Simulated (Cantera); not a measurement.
A freely propagating, adiabatic, planar premixed flame of C2H4 : O2 : N2 = 1 : 2.73 : 8.18 (molar parts), equivalence ratio 1.1, unburnt at 400 K and 0.630 bar; mixture-averaged transport, grid criteria slope 0.08 and curve 0.16, no radiation.

Model: GRI-Mech 3.0 (53 species, 325 reactions), integrated in Cantera. GRI-Mech 3.0 was tuned for natural gas; its chemistry of ethylene as a main component is partial and can be far from experiment. Burning velocities carry a grid error of a few per cent, more on coarse grids.

Problem. What does this change do: C2H4 1 to 1.3 parts?

Solution. 
```tsv
quantity	before	after
laminar burning velocity	192 cm/s	177 cm/s
thermal thickness	0.301 mm	0.311 mm
peak x(HCO)	0.000237	0.000236
peak x(CH4)	0.00175	0.00223
peak x(C2H)	1.79e-5	4.14e-5
peak x(C2H2)	0.00410	0.00924
```

Problem. What does this change do: C2H4 1 to 0.77 parts?

Solution. 
```tsv
quantity	before	after
laminar burning velocity	192 cm/s	163 cm/s
thermal thickness	0.301 mm	0.334 mm
peak x(HCO)	0.000237	0.000165
peak x(CH4)	0.00175	0.00125
peak x(C2H)	1.79e-5	4.03e-6
peak x(C2H2)	0.00410	0.00169
```
